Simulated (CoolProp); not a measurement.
A single-stage vapour-compression cycle with the fluid: evaporating at 283.15 K (dew point), condensing at 341.15 K (bubble point), superheat 5 K, subcooling 5 K, compressor efficiency 0.65, no pressure losses. The same conditions are run with several fluids, on thermodynamics alone (safety and materials aside).

Model: reference Helmholtz-energy equation of state of each fluid (acetone: Lemmon 2006; isohexane: Lemmon 2006; fluoroethane (R161): Wu 2012; R245ca: Zhou 2016; R365MFC: Lemmon 2016; R407C: Lemmon 2003), in CoolProp. Blends and air are pseudo-pure fits.

```
fluid                cooling COP  pressure ratio  discharge temperature (K)  refrigerating effect (kJ/kg)  volumetric capacity (kJ/m³)
-------------------  -----------  --------------  -------------------------  ----------------------------  ---------------------------
acetone                     2.76            9.70                      402.7                           440                          168
isohexane                   2.54            8.84                      346.2                           243                          129
fluoroethane (R161)         2.34            4.29                      383.6                           245                         3320
R245ca                      2.51            7.65                      354.7                           143                          442
R365MFC                     2.48            8.41                      345.5                           132                          248
R407C                       1.91            5.09                      381.9                           119                         3170
```
